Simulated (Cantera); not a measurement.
An isothermal, constant-pressure homogeneous reactor starts with 53.5 % CH₄, 36.9 % CO₂, 9.63 % H₂, at 2123 K and 760 Torr.

Model: GRI-Mech 3.0 (53 species, 325 reactions), integrated in Cantera.

x: mole fraction; the columns are a selection and need not sum to one.

```
t (s)        x CH₄     x CO₂   x H₂    x H₂O₂      x H   x CH₂O    x HCO
--------  --------  --------  -----  --------  -------  -------  -------
0.000400    0.0246    0.0602  0.401  1.11e-10  0.00211  1.75e-5  6.90e-7
0.000812    0.0139    0.0253  0.402  1.27e-10  0.00232  9.70e-6  4.96e-7
0.00165        [?]       [?]  0.434  7.70e-11  0.00242      [?]      [?]
0.00335    0.00915    0.0124  0.473  3.38e-11  0.00250  2.74e-6  3.32e-7
0.00681    0.00673   0.00736  0.510  1.08e-11  0.00258  1.09e-6  2.95e-7
0.0138     0.00440   0.00344  0.539  2.19e-12  0.00264  3.60e-7  2.84e-7
0.0281     0.00248   0.00107  0.557    <1e-12  0.00268  1.33e-7  2.86e-7
0.0570     0.00117  0.000148  0.565    <1e-12  0.00270  9.22e-8  2.89e-7
0.116     0.000704   3.72e-6  0.566    <1e-12  0.00270  8.97e-8  2.89e-7
0.235     0.000684   3.28e-7  0.566    <1e-12  0.00270  8.97e-8  2.89e-7
0.478     0.000684   3.26e-7  0.566    <1e-12  0.00270  8.97e-8  2.89e-7
0.970     0.000684   3.26e-7  0.566    <1e-12  0.00270  8.97e-8  2.89e-7
1.97      0.000684   3.26e-7  0.566    <1e-12  0.00270  8.97e-8  2.89e-7
4.00      0.000684   3.26e-7  0.566    <1e-12  0.00270  8.97e-8  2.89e-7
```

Problem. Some entries are withheld; supply them.

Solution. 
- 0.00165, x CH₄: 0.0113
- 0.00165, x CO₂: 0.0175
- 0.00165, x CH₂O: 5.59e-6
- 0.00165, x HCO: 4.00e-7
